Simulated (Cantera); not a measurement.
## Stirred combustor or abatement burner

A perfectly stirred reactor is fed with C2H6 : O2 : N2 = 1.3 : 2.33 : 8.77 (molar parts), equivalence ratio 2.0, at 5.00 bar; it is adiabatic with a 450 K inlet, and is followed from long to short residence time, starting on the burning branch (τ in s: 0.052, 0.024, 0.011, 0.0051, 0.0023, 0.0011, 0.0005, 0.00023, 0.00011, 4.9e-05).

Model: GRI-Mech 3.0 (53 species, 325 reactions), integrated in Cantera.

```json
[
 {"τ (s)": "0.052", "T (K)": "1830", "x C2H6": "2.02e-5", "x O2": "0.000536", "x HCO": "3.69e-8", "x CH3": "0.000177", "x OH": "8.87e-6", "x H2O2": "1.14e-8", "x HCN": "6.64e-6"},
 {"τ (s)": "0.024", "T (K)": "1834", "x C2H6": "3.73e-5", "x O2": "0.000977", "x HCO": "5.05e-8", "x CH3": "0.000247", "x OH": "1.16e-5", "x H2O2": "2.29e-8", "x HCN": "7.66e-6"},
 {"τ (s)": "0.011", "T (K)": "1832", "x C2H6": "7.05e-5", "x O2": "0.00174", "x HCO": "7.87e-8", "x CH3": "0.000336", "x OH": "1.52e-5", "x H2O2": "4.66e-8", "x HCN": "8.24e-6"},
 {"τ (s)": "0.0051", "T (K)": "1821", "x C2H6": "0.000134", "x O2": "0.00300", "x HCO": "1.36e-7", "x CH3": "0.000438", "x OH": "1.97e-5", "x H2O2": "9.42e-8", "x HCN": "8.09e-6"},
 {"τ (s)": "0.0023", "T (K)": "1798", "x C2H6": "0.000269", "x O2": "0.00514", "x HCO": "2.66e-7", "x CH3": "0.000551", "x OH": "2.49e-5", "x H2O2": "1.98e-7", "x HCN": "6.93e-6"},
 {"τ (s)": "0.0011", "T (K)": "1761", "x C2H6": "0.000542", "x O2": "0.00854", "x HCO": "5.48e-7", "x CH3": "0.000654", "x OH": "2.96e-5", "x H2O2": "4.02e-7", "x HCN": "4.85e-6"},
 {"τ (s)": "0.00050", "T (K)": "1690", "x C2H6": "0.00135", "x O2": "0.0158", "x HCO": "1.42e-6", "x CH3": "0.000741", "x OH": "3.16e-5", "x H2O2": "9.65e-7", "x HCN": "1.94e-6"},
 {"τ (s)": "0.00023", "T (K)": "450", "x C2H6": "0.105", "x O2": "0.188", "x HCO": "<1e-12", "x CH3": "<1e-12", "x OH": "<1e-12", "x H2O2": "<1e-12", "x HCN": "<1e-12"},
 {"τ (s)": "0.00011", "T (K)": "450", "x C2H6": "0.105", "x O2": "0.188", "x HCO": "<1e-12", "x CH3": "<1e-12", "x OH": "<1e-12", "x H2O2": "<1e-12", "x HCN": "<1e-12"},
 {"τ (s)": "4.9e-5", "T (K)": "450", "x C2H6": "0.105", "x O2": "0.188", "x HCO": "<1e-12", "x CH3": "<1e-12", "x OH": "<1e-12", "x H2O2": "<1e-12", "x HCN": "<1e-12"}
]
```
x: mole fraction; the columns are a selection and need not sum to one.
